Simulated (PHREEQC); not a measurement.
FeCl3 is added in steps, without added water, to 1 kg of water holding 14 mmol/kgw NH4HF2, 0.074 mmol/kgw H2SiF6 and 0.29 mmol/kgw H3BO3, at 25 °C. Oxygen is held at 0.21 atm. No CO2 enters from the air. Solids allowed: Goethite, Chalcedony. Others were left out.

Base run: PHREEQC, ion-association model, wateq4f.dat. Each further column changes one thing. The table gives H4SiO4 (mol/kgw).

```csv
FeCl3 added (mol),base,0.006 mol/kgw NaHCO3 added,temperature from 25 to 75 °C,NH4HF2 from 0.014 to 0.0126 mol/kgw,no solid may form
0,6.30e-11,3.08e-10,1.27e-7,1.19e-10,6.30e-11
0.0085,1.98e-8,5.51e-9,2.68e-6,3.83e-8,3.38e-7
0.01275,1.24e-7,5.39e-8,8.41e-6,2.26e-7,4.12e-5
0.02125,1.35e-6,8.08e-7,2.41e-5,2.34e-6,7.40e-5
0.0255,3.27e-6,2.13e-6,3.20e-5,5.52e-6,7.40e-5
0.034,1.31e-5,9.68e-6,4.55e-5,2.01e-5,7.40e-5
0.03825,2.20e-5,1.72e-5,5.08e-5,3.13e-5,7.40e-5
0.04675,4.38e-5,3.84e-5,5.88e-5,5.33e-5,7.40e-5
0.051,5.34e-5,4.89e-5,6.17e-5,6.09e-5,7.40e-5
0.0595,6.56e-5,6.34e-5,6.60e-5,6.93e-5,7.40e-5
0.06375,6.88e-5,6.74e-5,6.75e-5,7.12e-5,7.40e-5
0.07225,7.21e-5,7.15e-5,6.98e-5,7.30e-5,7.40e-5
0.0765,7.28e-5,7.25e-5,7.06e-5,7.34e-5,7.40e-5
0.085,7.36e-5,7.35e-5,7.18e-5,7.39e-5,7.40e-5
```

SiF6-2 is the database's only silicon fluoride. Real BF4- forms and hydrolyses slowly; the run takes it at equilibrium. Fluoro complexes past AlF4- and FeF3 are missing from the database. At this temperature some constants are extrapolated from 25 °C, and those without enthalpy data are left unchanged. In at least one series the solution becomes supersaturated in solids that the run did not let form, among them Goethite. Solids allowed in the column '0.006 mol/kgw NaHCO3 added': Goethite, Chalcedony, Halite, Nahcolite, Natron.
